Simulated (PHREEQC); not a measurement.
PHREEQC input (ion-association model, phreeqc.dat):

```
SOLUTION 1
  temp 15
  units mol/kgw
  pH 7 charge
  F 0.09938
  Si 0.00073
  N(-3) 0.00146
  B 0.0017
  Cl 5.1e-05
END
```

Output (species under 1e-12 mol/kgw left out):

```
Initial solution 1.

-----------------------------Solution composition------------------------------

	Elements           Molality       Moles

	B                 1.700e-03   1.700e-03
	Cl                5.100e-05   5.100e-05
	F                 9.938e-02   9.938e-02
	N(-3)             1.460e-03   1.460e-03
	Si                7.300e-04   7.300e-04

----------------------------Description of solution----------------------------

                                       pH  =   2.011      Charge balance
                                       pe  =   4.000
    Specific Conductance (µS/cm,  15°C)  = 3087
                        Density (g/cm³)  =   1.00013
                               Volume (L)  =   1.00192
                        Activity of water  =   0.998
                 Ionic strength (mol/kgw)  =   1.296e-02
                       Mass of water (kg)  =   1.000e+00
                 Total alkalinity (eq/kg)  =  -9.797e-02
                       Temperature (°C)  =  15.00
                  Electrical balance (eq)  =  -7.720e-17
 Percent error, 100*(Cat-|An|)/(Cat+|An|)  =  -0.00
                               Iterations  =  17
                                  Total H  = 1.111082e+02
                                  Total O  = 5.550622e+01

----------------------------Distribution of species----------------------------

                                               Log       Log       Log    mole V
   Species          Molality    Activity  Molality  Activity     Gamma  cm³/mol

   H+              1.077e-02   9.758e-03    -1.968    -2.011    -0.043      0.00
   H2O             5.551e+01   9.983e-01     1.744    -0.001     0.000     18.03
B             1.700e-03
   BF4-            1.693e-03   1.511e-03    -2.771    -2.821    -0.049     (0)
   BF3OH-          6.642e-06   5.929e-06    -5.178    -5.227    -0.049     (0)
   BF2(OH)2-       8.120e-08   7.248e-08    -7.090    -7.140    -0.049     (0)
   H3BO3           4.776e-09   4.791e-09    -8.321    -8.320     0.001     38.36
   BF(OH)3-        1.211e-11   1.081e-11   -10.917   -10.966    -0.049     (0)
Cl            5.100e-05
   Cl-             5.100e-05   4.544e-05    -4.292    -4.343    -0.050     17.75
F             9.938e-02
   HF              7.727e-02   7.750e-02    -1.112    -1.111     0.001     11.97
   F-              7.095e-03   6.316e-03    -2.149    -2.200    -0.051     -1.43
   HF2-            1.922e-03   1.716e-03    -2.716    -2.766    -0.049     21.56
   BF4-            1.693e-03   1.511e-03    -2.771    -2.821    -0.049     (0)
   SiF6-2          7.300e-04   4.685e-04    -3.137    -3.329    -0.193     42.05
   BF3OH-          6.642e-06   5.929e-06    -5.178    -5.227    -0.049     (0)
   BF2(OH)2-       8.120e-08   7.248e-08    -7.090    -7.140    -0.049     (0)
   BF(OH)3-        1.211e-11   1.081e-11   -10.917   -10.966    -0.049     (0)
N(-3)         1.460e-03
   NH4+            1.460e-03   1.295e-03    -2.836    -2.888    -0.052     17.64
   NH3             3.626e-11   3.637e-11   -10.441   -10.439     0.001     23.89
Si            7.300e-04
   SiF6-2          7.300e-04   4.685e-04    -3.137    -3.329    -0.193     42.05

------------------------------Saturation indices-------------------------------

  Phase               SI** log IAP   log K(288 K,   1 atm)

  Chalcedony       -9.01    -12.68   -3.67  SiO2
  H2(g)           -12.05    -15.13   -3.07  H2
  H2O(g)           -1.77     -0.00    1.77  H2O
  NH3(g)          -12.45    -10.44    2.01  NH3
  O2(g)           -62.66    -65.47   -2.81  O2
  Quartz           -8.55    -12.68   -4.13  SiO2
  SiO2(a)          -9.89    -12.68   -2.80  SiO2

**For a gas, SI = log10(fugacity). Fugacity = pressure * phi / 1 atm.
  For ideal gases, phi = 1.
```

No solid was allowed to form. SiF6-2 is the database's only silicon fluoride. Real BF4- forms and hydrolyses slowly; the run takes it at equilibrium. Rows of some solids may be left out of the saturation table. The pe isn't typed and stays at its default of 4, so the indices of metals, sulfur and redox gases mean little. The printed conductance leaves out ions that have no diffusion coefficient in the database. Solids whose constants lack an enthalpy keep their 25 °C log K in the table.
